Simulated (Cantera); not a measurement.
A freely propagating, adiabatic, planar premixed flame of CH4 : C2H6 : O2 : N2 = 1 : 1.1 : 3.9 : 14.7 (molar parts), unburnt at 550 K and 2700 Torr; unity-Lewis-number transport, grid criteria slope 0.08 and curve 0.16, no radiation.

Cantera simulation using GRI-Mech 3.0 (53 species, 325 reactions); the numbers are that mechanism's predictions, not measurements. Unity Lewis numbers drop preferential diffusion, which matters most where H2 and H carry the flame. Burning velocities carry a grid error of a few per cent, more on coarse grids.

**Question.** Predict: laminar burning velocity; thermal thickness; peak x(H2O2); peak x(O); peak x(CH2CO).

**Answer.** 
```
Quantity                      Value
------------------------  ---------
laminar burning velocity  31.9 cm/s
thermal thickness          0.235 mm
peak x(H2O2)               0.000144
peak x(O)                   6.84e-5
peak x(CH2CO)               0.00109
```
